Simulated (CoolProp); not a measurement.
A single-stage vapour-compression cycle with the fluid: evaporating at 268.15 K (dew point), condensing at 317.15 K (bubble point), superheat 5 K, subcooling 5 K, compressor efficiency 0.65, no pressure losses. The same conditions are run with several fluids, on thermodynamics alone (safety and materials aside).

Computed with CoolProp (reference Helmholtz-energy equation of state of each fluid (isobutene: Lemmon 2005; carbonyl sulfide: Lemmon 2006; n-perfluoropentane: Gao 2022; isopentane: Lemmon 2006; R124: de Vries 1995; R22: Kamei 1995)).

```tsv
fluid	cooling COP	pressure ratio	discharge temperature (K)	refrigerating effect (kJ/kg)	volumetric capacity (kJ/m³)
isobutene	(withheld)	(withheld)	(withheld)	(withheld)	831
carbonyl sulfide	2.90	3.57	389.1	219	3550
n-perfluoropentane	(withheld)	7.14	317.1	58.4	178
isopentane	(withheld)	6.20	331.0	276	247
R124	2.91	4.92	335.8	117	992
R22	(withheld)	4.00	366.8	158	2790
```

Question: Complete the blanks.

Answer: 
- isobutene, cooling COP: 3.01
- isobutene, pressure ratio: 4.77
- isobutene, discharge temperature (K): 340.0
- isobutene, refrigerating effect (kJ/kg): 294
- n-perfluoropentane, cooling COP: 2.58
- isopentane, cooling COP: 3.03
- R22, cooling COP: 2.87

The compression ends wet for: n-perfluoropentane.
